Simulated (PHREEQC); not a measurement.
A solution holds 0.053 mol H3PO4, 0.15 mol Na2CO3 and 0.13 mol KCl per kg of water, at 25 °C. Closed to the air; pH follows from the charge balance.

Model: ion-association model, wateq4f.dat, run in PHREEQC.

Problem. The ionic strength comes out as 0.458 mol/kgw. What activity coefficients do CO3-2, K+, HPO4-2, NaCO3-, H2PO4- get?

Solution. CO3-2 0.24, K+ 0.65, HPO4-2 0.22, NaCO3- 0.70, H2PO4- 0.70.

This is a speciation only: nothing precipitates in the calculation. Species that the database lacks are ignored. H3PO4, which wateq4f.dat lacks, is added to it with the constant of phreeqc.dat.
